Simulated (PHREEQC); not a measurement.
# Acid mine or pickling water (model solution)

A made-up water analysis in mg/kgw, 25 °C, pH 4.01, pe 10.2:

```tsv
constituent	mg/kgw
Na	57.1
K	0.938
Ca	29.7
Mg	22.9
Cl	38.4
S(6) as SO4	246
Cu(2)	1.54
Al	0.0679
Cd	0.0729
Ba	0.102
```

Valence states are taken as typed.

Computed with PHREEQC (ion-association model, phreeqc.dat).

```yaml
ionic_strength: 0.00912 mol/kgw
specific_conductance: 678 µS/cm
total_alkalinity: -0.122 meq/kg
charge_balance_error: -1.4 %
```

| species | molality | activity | log γ |
|---|---|---|---|
| Na+ | 0.00247 | 0.00224 | -0.042 |
| SO4-2 | 0.00222 | 0.00151 | -0.169 |
| Cl- | 0.00108 | 0.000980 | -0.044 |
| Mg+2 | 0.000759 | 0.000520 | -0.164 |
| Ca+2 | 0.000627 | 0.000427 | -0.167 |
| MgSO4 | 0.000183 | 0.000184 | 0.001 |
| CaSO4 | 0.000114 | 0.000114 | 0.001 |
| H+ | 0.000107 | 9.77e-5 | -0.038 |
| K+ | 2.37e-5 | 2.15e-5 | -0.044 |
| Cu+2 | 2.00e-5 | 1.37e-5 | -0.164 |
| NaSO4- | 1.86e-5 | 1.69e-5 | -0.042 |
| HSO4- | 1.58e-5 | 1.43e-5 | -0.043 |

No solid was allowed to form. Saturation is exceeded, for instance for Barite; the values hold only as long as no solid forms.
